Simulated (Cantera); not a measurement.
Equilibrium for carbothermic reduction: CuO + CO + N2 + CH4

Feed: 1 mol CuO, 1.2 mol CO, 9.1 mol N2, 0.74 mol CH4.

Method: chemical equilibrium by Gibbs-energy minimisation in Cantera with the NASA 1993 tables (ideal gas, pure condensed phases). Candidate condensed phases: C, C6H6, C7H8, C8H18, Cu, CuO, Cu(OH)2, Cu2O, H2O; 139 gas species. Rates play no part.

Stable condensed phases:

```
T in K \ P in Pa
              10      52     270    1400    7200   37000  190000 1000000
   2025        A       A       A       A       A       B       B       B
   1875        A       A       A       A       B       B       B       B
   1725        A       A       A       B       B       B       B       B
   1575        A       B       B       B       B       B       B       B
   1425        B       B       B       B       B       B       B       B
   1275        B       B       B       B       B       B       B       B
   1125        B       B       B       B       B       B       B       B
    975        B       B       B       B       B       B       C       C
    825        B       B       B       B       C       C       C       C
```

A: gas only; B: Cu; C: C + Cu.
